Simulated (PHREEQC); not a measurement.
Dissolve 0.0012 mol SrCl2, 0.076 mol Na2SO4 and 0.022 mol MgSO4 per kg of water at 25 °C. Closed to the air; pH follows from the charge balance.

The numbers come from PHREEQC with the Pitzer model, pitzer.dat.

Q: Give the saturation index SI = log(IAP/K) of Thenardite (Na2SO4), Celestite (SrSO4), Mirabilite (Na2SO4:10H2O), Epsomite (MgSO4:7H2O), before anything precipitates. Which could form?

A: Thenardite -3.41; Celestite +1.14; Mirabilite -2.49; Epsomite -2.33. Supersaturated: Celestite.
